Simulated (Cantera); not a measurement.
An adiabatic, constant-pressure homogeneous reactor starts with C2H4 : O2 : N2 = 1 : 2.73 : 10.3 (molar parts), equivalence ratio 1.1, at 1823 K and 1.00 atm. Integrator tolerance rtol = 1e-08.

Computed with Cantera and GRI-Mech 3.0 (53 species, 325 reactions). GRI-Mech 3.0 was tuned for natural gas; its chemistry of ethylene as a main component is partial and can be far from experiment.

**Question.** What does this change do: N2 10.3 to 16 parts?

**Answer.** 
| quantity | before | after |
|---|---|---|
| time of steepest temperature rise | 12.0 µs | 15.4 µs |
| temperature at 5.00 s | 2936 K | 2798 K |
| equilibrium temperature | 2936 K | 2798 K |
| x(C2H4) at 5.00 s | <1e-12 (gas-phase equilibrium <1e-12) | <1e-12 (gas-phase equilibrium <1e-12) |
| x(O2) at 5.00 s | 0.0210 (gas-phase equilibrium 0.0210) | 0.0127 (gas-phase equilibrium 0.0127) |
| x(H2O2) at 5.00 s | 2.01e-7 (gas-phase equilibrium 2.01e-7) | 1.01e-7 (gas-phase equilibrium 1.01e-7) |
| x(OH) at 5.00 s | 0.0242 (gas-phase equilibrium 0.0242) | 0.0139 (gas-phase equilibrium 0.0139) |
| x(N2O) at 5.00 s | 6.75e-7 (gas-phase equilibrium 6.75e-7) | 4.98e-7 (gas-phase equilibrium 4.98e-7) |
